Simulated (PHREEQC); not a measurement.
PHREEQC input (ion-association model, wateq4f.dat):

```
SOLUTION 1
  temp 25
  units mmol/kgw
  pH 7 charge
  N(5) 50
  Ni 25
  Cl 18
  K 18
END
```

Output:

```
Initial solution 1.

-----------------------------Solution composition------------------------------

	Elements           Molality       Moles

	Cl                1.800e-02   1.800e-02
	K                 1.800e-02   1.800e-02
	N(5)              5.000e-02   5.000e-02
	Ni                2.500e-02   2.500e-02

----------------------------Description of solution----------------------------

                                       pH  =   5.931      Charge balance
                                       pe  =   4.000
                        Activity of water  =   0.998
                 Ionic strength (mol/kgw)  =   9.214e-02
                       Mass of water (kg)  =   1.000e+00
                 Total alkalinity (eq/kg)  =   2.388e-16
                       Temperature (°C)  =  25.00
                  Electrical balance (eq)  =   1.151e-14
 Percent error, 100*(Cat-|An|)/(Cat+|An|)  =   0.00
                               Iterations  =   5
                                  Total H  = 1.110124e+02
                                  Total O  = 5.565622e+01

----------------------------Distribution of species----------------------------

                                               Log       Log       Log    mole V
   Species          Molality    Activity  Molality  Activity     Gamma  cm³/mol

   H+              1.414e-06   1.172e-06    -5.849    -5.931    -0.082      0.00
   OH-             1.110e-08   8.525e-09    -7.955    -8.069    -0.115     (0)
   H2O             5.551e+01   9.981e-01     1.744    -0.001     0.000     18.07
Cl            1.800e-02
   Cl-             1.756e-02   1.353e-02    -1.755    -1.869    -0.113     (0)
   NiCl+           4.053e-04   3.185e-04    -3.392    -3.497    -0.105     (0)
   NiCl2           1.532e-05   1.564e-05    -4.815    -4.806     0.009     (0)
H(0)          1.905e-23
   H2              9.523e-24   9.727e-24   -23.021   -23.012     0.009     (0)
K             1.800e-02
   K+              1.800e-02   1.386e-02    -1.745    -1.858    -0.113     (0)
N(5)          5.000e-02
   NO3-            5.000e-02   3.800e-02    -1.301    -1.420    -0.119     (0)
Ni            2.500e-02
   Ni+2            2.458e-02   9.373e-03    -1.609    -2.028    -0.419     (0)
   NiCl+           4.053e-04   3.185e-04    -3.392    -3.497    -0.105     (0)
   NiCl2           1.532e-05   1.564e-05    -4.815    -4.806     0.009     (0)
   NiOH+           1.402e-06   1.102e-06    -5.853    -5.958    -0.105     (0)
   Ni(OH)2         6.654e-10   6.796e-10    -9.177    -9.168     0.009     (0)
   Ni(OH)3-        7.364e-15   5.787e-15   -14.133   -14.238    -0.105     (0)
O(0)          0.000e+00
   O2              0.000e+00   0.000e+00   -46.367   -46.358     0.009     (0)

------------------------------Saturation indices-------------------------------

  Phase               SI** log IAP   log K(298 K,   1 atm)

  Bunsenite        -2.62      9.83   12.45  NiO
  H2(g)           -19.86    -23.01   -3.15  H2
  H2O(g)           -1.51     -0.00    1.51  H2O
  Ni(OH)2          -0.97      9.83   10.80  Ni(OH)2
  O2(g)           -43.47    -46.36   -2.89  O2

**For a gas, SI = log10(fugacity). Fugacity = pressure * phi / 1 atm.
  For ideal gases, phi = 1.
```

No solid was allowed to form. Complexes and solids missing from the database can't appear. Rows of some solids may be left out of the saturation table. The pe isn't typed and stays at its default of 4, so the indices of metals, sulfur and redox gases mean little.
